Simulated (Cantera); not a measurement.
Source: NASA polynomial tables (part measured, part estimated), evaluated in Cantera. Values are per mole of reaction as written; species without (g) are pure solids or liquids, kept so even where they would boil at 1 bar. TiN: taken at fixed stoichiometry.

Q: Between 675 and 1275 K, where is each reaction favourable under standard conditions?
- TiN + 5 NO(g) + TiCl₄(g) → 3 N₂O(g) + 2 TiOCl₂(g)
- 3 O(g) + 2 TiCl₂ → Ti₂O₃ + 4 Cl(g)

A: 
- TiN + 5 NO(g) + TiCl₄(g) → 3 N₂O(g) + 2 TiOCl₂(g): ΔG° is -107 kJ at 675 K and -19 kJ at 1275 K; it stays negative (K > 1). ΔH° is -206 kJ and ΔS° -147 J/K at 1275 K.
- 3 O(g) + 2 TiCl₂ → Ti₂O₃ + 4 Cl(g): ΔG° is -806 kJ at 675 K and -856 kJ at 1275 K; it stays negative (K > 1). ΔH° is -750 kJ and ΔS° 83 J/K at 1275 K.
